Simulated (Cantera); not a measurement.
Standard-state values (1 bar) from the NASA 1993 polynomials, evaluated with Cantera. Values are per mole of reaction as written; species without (g) are pure solids or liquids, kept so even where they would boil at 1 bar.

C + 4 TiCl₃(g) = 4 TiCl₂ + CCl₄(g)

| T (K) | ΔH° (kJ) | ΔS° (J/K) | ΔG° (kJ) | log10 K |
|---|---|---|---|---|
| 775 | 29.6 | -554.3 | 459.2 | -30.95 |
| 825 | 33.3 | -549.7 | 486.8 | -30.82 |
| 875 | 37.1 | -545.3 | 514.2 | -30.69 |
| 925 | [?] | [?] | [?] | [?] |
| 975 | 45.1 | -536.6 | 568.3 | -30.44 |
| 1025 | [?] | [?] | [?] | [?] |
| 1075 | 53.8 | -528.0 | 621.5 | -30.20 |
| 1125 | 58.5 | -523.8 | 647.8 | -30.08 |

### Question
Fill in the missing entries.

### Answer

- 925, ΔH° (kJ): 41.0
- 925, ΔS° (J/K): -540.9
- 925, ΔG° (kJ): 541.3
- 925, log10 K: -30.57
- 1025, ΔH° (kJ): 49.4
- 1025, ΔS° (J/K): -532.3
- 1025, ΔG° (kJ): 595.0
- 1025, log10 K: -30.32
